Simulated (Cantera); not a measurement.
A closed system holds: 1 mol Al2O3, 2.2 mol MgCl2, 0.15 mol O2, held at 75.0 Torr.

Equilibrium computed with Cantera from the NASA thermochemical tables; the gas is ideal and each condensed phase is pure. Candidate condensed phases: Al, AlCl3, Al2O3, Mg, MgAl2O4, MgCl2, MgO; 22 gas species. Mutual solubility and eutectic melting of coexisting phases are not modelled. Condensed phases not in the tables: alloys, solid solutions and most ternary compounds. The numbers say what is thermodynamically allowed, not how fast it happens. All values below are at 1300 °C.

Base state: MgCl2 0.743, Cl2 0.0909, Cl 0.0890, AlCl3 0.0773, O2 5.46e-5 (mole fractions); condensed: Al2O3(s) + MgAl2O4(s).

**Question.** What changes in the equilibrium state with this change: O2 from 0.15 to 2.5 mol?

**Answer.** 
```
species           before     after
---------------  -------  --------
O2               5.46e-5     0.447
MgCl2              0.743     0.269
Cl2               0.0909     0.164
AlCl3             0.0773   5.09e-5
Cl                0.0890     0.119
ClO              4.68e-6  0.000569
O                2.44e-7   2.21e-5
Al2O3(s), mol      0.358         0
MgAl2O4(s), mol    0.556     1.000
```
